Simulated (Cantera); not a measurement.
Input (Python, Cantera) and output of one run.

```python
import numpy as np
import cantera as ct

gas_names = """
    F FO FO2 F2 F2O H HF HOF HO2 H2 H2F2 H2O H2O2 H3F3 H4F4 H5F5 H6F6 H7F7 O OH O2 O3 Si SiF SiF2 SiF3
    SiF4 SiH SiHF3 SiH2 SiH2F2 SiH3 SiH3F SiH4 SiO SiO2 Si2 Si3
""".split()
cond_names = """
    H2O(s) H2O(L) Si(cr) Si(L) SiO2(Lqz) SiO2(hqz) SiO2(L)
""".split()


# ... load() reads the species with a 1 bar reference pressure and builds the phases ...
atoms = {
    'SiO2': {'Si': 1, 'O': 2},
    'HF': {'H': 1, 'F': 1},
    'O2': {'O': 2},
}
top_T = {}  # K; cautious upper limits of use, not melting points


# ... equilibrate(T, P, feed) seeds the gas with the atoms and calls Mixture.equilibrate('TP', solver="vcs", rtol=1e-11, max_steps=5000) ...
results = []
feed = {'SiO2': 1, 'HF': 5.9, 'O2': 1.1}  # mol
for P in [1, 6.8, 46, 320, 2200, 15000, 100000]:
    for T in [773, 873, 973, 1073, 1173, 1273, 1373, 1473, 1573, 1673, 1773, 1873, 1973]:
        mix = equilibrate(T, P, feed)
        results.append((T, P, feed, dict(zip(mix.species_names, mix.species_moles))))

for T, P, feed, n in results:
    print(f"{T:7g} {P:10.4g}  " + (" + ".join(c for c in cond_names if n.get(c, 0) > 1e-12) or "gas only"))
```

It prints:

```
    773          1  SiO2(Lqz)
    873          1  SiO2(hqz)
    973          1  SiO2(hqz)
   1073          1  SiO2(hqz)
   1173          1  SiO2(hqz)
   1273          1  SiO2(hqz)
   1373          1  SiO2(hqz)
   1473          1  SiO2(hqz)
   1573          1  SiO2(hqz)
   1673          1  SiO2(hqz)
   1773          1  SiO2(L)
   1873          1  SiO2(L)
   1973          1  gas only
    773        6.8  SiO2(Lqz)
    873        6.8  SiO2(hqz)
    973        6.8  SiO2(hqz)
   1073        6.8  SiO2(hqz)
   1173        6.8  SiO2(hqz)
   1273        6.8  SiO2(hqz)
   1373        6.8  SiO2(hqz)
   1473        6.8  SiO2(hqz)
   1573        6.8  SiO2(hqz)
   1673        6.8  SiO2(hqz)
   1773        6.8  SiO2(L)
   1873        6.8  SiO2(L)
   1973        6.8  SiO2(L)
    773         46  SiO2(Lqz)
    873         46  SiO2(hqz)
    973         46  SiO2(hqz)
   1073         46  SiO2(hqz)
   1173         46  SiO2(hqz)
   1273         46  SiO2(hqz)
   1373         46  SiO2(hqz)
   1473         46  SiO2(hqz)
   1573         46  SiO2(hqz)
   1673         46  SiO2(hqz)
   1773         46  SiO2(L)
   1873         46  SiO2(L)
   1973         46  SiO2(L)
    773        320  SiO2(Lqz)
    873        320  SiO2(hqz)
    973        320  SiO2(hqz)
   1073        320  SiO2(hqz)
   1173        320  SiO2(hqz)
   1273        320  SiO2(hqz)
   1373        320  SiO2(hqz)
   1473        320  SiO2(hqz)
   1573        320  SiO2(hqz)
   1673        320  SiO2(hqz)
   1773        320  SiO2(L)
   1873        320  SiO2(L)
   1973        320  SiO2(L)
    773       2200  gas only
    873       2200  SiO2(hqz)
    973       2200  SiO2(hqz)
   1073       2200  SiO2(hqz)
   1173       2200  SiO2(hqz)
   1273       2200  SiO2(hqz)
   1373       2200  SiO2(hqz)
   1473       2200  SiO2(hqz)
   1573       2200  SiO2(hqz)
   1673       2200  SiO2(hqz)
   1773       2200  SiO2(L)
   1873       2200  SiO2(L)
   1973       2200  SiO2(L)
    773    1.5e+04  gas only
    873    1.5e+04  gas only
    973    1.5e+04  SiO2(hqz)
   1073    1.5e+04  SiO2(hqz)
   1173    1.5e+04  SiO2(hqz)
   1273    1.5e+04  SiO2(hqz)
   1373    1.5e+04  SiO2(hqz)
   1473    1.5e+04  SiO2(hqz)
   1573    1.5e+04  SiO2(hqz)
   1673    1.5e+04  SiO2(hqz)
   1773    1.5e+04  SiO2(L)
   1873    1.5e+04  SiO2(L)
   1973    1.5e+04  SiO2(L)
    773      1e+05  gas only
    873      1e+05  gas only
    973      1e+05  gas only
   1073      1e+05  gas only
   1173      1e+05  SiO2(hqz)
   1273      1e+05  SiO2(hqz)
   1373      1e+05  SiO2(hqz)
   1473      1e+05  SiO2(hqz)
   1573      1e+05  SiO2(hqz)
   1673      1e+05  SiO2(hqz)
   1773      1e+05  SiO2(L)
   1873      1e+05  SiO2(L)
   1973      1e+05  SiO2(L)
```

Cantera equilibrium calculation (NASA polynomials, part measured and part estimated; ideal gas, pure solids and liquids). The tables' values for SiF2, SiF3 are old estimates. The tables hold silica as quartz up to 1696 K and as liquid above; real silica turns to tridymite and cristobalite and melts near 1996 K.
